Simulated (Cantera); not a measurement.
A Cantera script and what it prints.

```python
import numpy as np
import cantera as ct

gas_names = """
    C CF CF2 CF3 CF4 CH CHF3 CH2 CH2F2 CH3 CH3F CH4 C2 C2F2 C2F4 C2H C2HF C2H2,acetylene C2H2,vinylidene
    C2H3,vinyl C2H4 C2H5 C2H6 C3 C3H3,propargyl C3H4,allene C3H4,propyne C3H4,cyclo- C3H5,allyl
    C3H6,propylene C3H6,cyclo- C3H7,n-propyl C3H7,i-propyl C3H8 C4 C4H2 C4H4,1,3-cyclo- C4H6,butadiene
    C4H6,2-butyne C4H6,cyclo- C4H8,1-butene C4H8,cis2-buten C4H8,tr2-butene C4H8,isobutene C4H8,cyclo-
    C4H9,n-butyl C4H9,i-butyl C4H9,s-butyl C4H9,t-butyl C4H10,isobutane C4H10,n-butane C5 C5H6,1,3cyclo-
    C5H8,cyclo- C5H10,1-pentene C5H10,cyclo- C5H11,pentyl C5H11,t-pentyl C5H12,n-pentane C5H12,i-pentane
    CH3C(CH3)2CH3 C6H2 C6H5,phenyl C6H6 C6H10,cyclo- C6H12,1-hexene C6H12,cyclo- C6H13,n-hexyl
    C7H7,benzyl C7H8 C7H14,1-heptene C7H15,n-heptyl C7H16,n-heptane C8H8,styrene C8H10,ethylbenz
    C8H16,1-octene C8H17,n-octyl C8H18,isooctane C8H18,n-octane C9H19,n-nonyl C10H8,naphthale
    C10H21,n-decyl C12H9,o-bipheny C12H10,bipheny F F2 H HF H2 H2F2 H3F3 H4F4 H5F5 H6F6 H7F7
""".split()
cond_names = """
    C(gr) C6H6(L) C7H8(L) C8H18(L),n-octa
""".split()


def load(file, names, dense=False):
    # The tables refer to 1 bar. Condensed volumes are neglected.
    table = {s.name: s for s in ct.Species.list_from_file(file)}
    out = []
    for n in names:
        d = dict(table[n].input_data)
        d["thermo"] = dict(d["thermo"], **{"reference-pressure": 1e5})
        if dense:
            d["equation-of-state"] = {"model": "constant-volume", "density": "1e6 g/cm^3"}
        out.append(ct.Species.from_dict(d))
    return out


gas = ct.Solution(thermo="ideal-gas", species=load("nasa_gas.yaml", gas_names))
cond = {s.name: ct.Solution(thermo="fixed-stoichiometry", species=[s], name=s.name)
        for s in load("nasa_condensed.yaml", cond_names, dense=True)}
atoms = {
    'CH3F': {'C': 1, 'H': 3, 'F': 1},
    'F2': {'F': 2},
}
top_T = {'C(gr)': 4500}  # K; cautious upper limits of use, not melting points


def equilibrate(T, P, feed):
    n = {}
    for name, mol in feed.items():
        for a, k in atoms[name].items():
            n[a] = n.get(a, 0.0) + k * mol
    gas.TPX = T, P, n
    mass = sum(n.values()) * gas.mean_molecular_weight
    gas.equilibrate("TP")
    valid = [c for c in cond.values() if c.min_temp <= T <= top_T.get(c.name, c.max_temp)]
    mix = ct.Mixture([(gas, mass / gas.mean_molecular_weight)] + [(c, 0.0) for c in valid])
    mix.T, mix.P = T, P
    mix.equilibrate("TP", solver="vcs", rtol=1e-11, max_steps=5000)
    return mix


results = []
feed = {'CH3F': 1, 'F2': 0.097}  # mol
P = 1333.22  # Pa
for T in [2475, 2575, 2675, 2775, 2875, 2975, 3075, 3175]:
    mix = equilibrate(T, P, feed)
    results.append((T, P, feed, dict(zip(mix.species_names, mix.species_moles))))

top = {s: max(r[3][s] / sum(r[3][g] for g in gas_names) for r in results) for s in gas_names}
cols = sorted((s for s in top if top[s] > 1e-06), key=lambda s: -top[s])[:8]
seen = [c for c in cond_names if any(r[3].get(c, 0) > 1e-12 for r in results)]
print("log10 of partial pressures in bar; condensed amounts in mol")
print(f"{'T/K':>10s}" + "".join(f"{s[:9]:>10s}" for s in cols + seen))
for T, P, feed, n in results:
    ng = sum(n[g] for g in gas_names)
    print(f"{T:10.4g}" + "".join(f"{np.log10(max(n[s] / ng * P / 1e5, 1e-99)):10.3f}" for s in cols)
          + "".join(f"{n.get(c, 0):10.4g}" for c in seen))
```

It prints:

```
log10 of partial pressures in bar; condensed amounts in mol
       T/K        HF         H        H2        C3         F         C        C2       C2H     C(gr)
      2475    -2.146    -2.816    -2.337    -6.474    -5.334    -6.930    -7.512    -5.995    0.9844
      2575    -2.158    -2.654    -2.388    -5.812    -5.022    -6.344    -6.841    -5.564    0.9771
      2675    -2.174    -2.516    -2.458    -5.201    -4.727    -5.803    -6.222    -5.177    0.9663
      2775    -2.194    -2.402    -2.552    -4.635    -4.444    -5.301    -5.648    -4.832    0.9463
      2875    -2.219    -2.312    -2.674    -4.111    -4.168    -4.834    -5.115    -4.529    0.8982
      2975    -2.251    -2.249    -2.827    -3.623    -3.900    -4.399    -4.618    -4.267    0.7654
      3075    -2.301    -2.216    -3.024    -3.167    -3.643    -3.993    -4.154    -4.049    0.3789
      3175    -2.359    -2.195    -3.229    -2.984    -3.404    -3.693    -3.882    -4.017         0
```

Method: chemical equilibrium by Gibbs-energy minimisation in Cantera with the NASA 1993 tables (ideal gas, pure condensed phases).
